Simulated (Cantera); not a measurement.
Input: 1 mol Si3N4, a varied amount of O2, 1 mol N2, equilibrated at 3.40e-5 bar.

Cantera equilibrium calculation (NASA polynomials, part measured and part estimated; ideal gas, pure solids and liquids). Candidate condensed phases: Si, SiO2, Si2N2O, Si3N4; 16 gas species. Mutual solubility and eutectic melting of coexisting phases are not modelled. The tables hold silica as quartz up to 1696 K and as liquid above; real silica turns to tridymite and cristobalite and melts near 1996 K. Rates play no part.

Stable condensed phases, one row left out:

```
T in °C \ n(O2) in mol
         0.13 0.22 0.38 0.63  1.1  1.8    3  5.1  8.6   14
   1850     A    A    A    A    A    A    A    A    A    A
   1700     A    A    A    A    A    B    B    B    B    B
   1550     C    C    C    C    C    B    B    B    B    B
   1250     C    D    D    D    E    B    B    B    B    B
   1100     F    F    F    F    G    G    B    B    B    B
    950     F    F    F    F    G    G    B    B    B    B
    800     F    F    F    F    G    G    B    B    B    B
    650     F    F    F    F    G    G    B    B    B    B
    500     F    F    F    F    G    G    B    B    B    B
```

A: gas only; B: SiO2; C: Si; D: Si + Si2N2O; E: Si2N2O; F: Si2N2O + Si3N4; G: SiO2 + Si2N2O.

Give the row for 1400 °C.

0.13: Si; 0.22: Si; 0.38: Si; 0.63: Si; 1.1: Si; 1.8: SiO2; 3: SiO2; 5.1: SiO2; 8.6: SiO2; 14: SiO2.
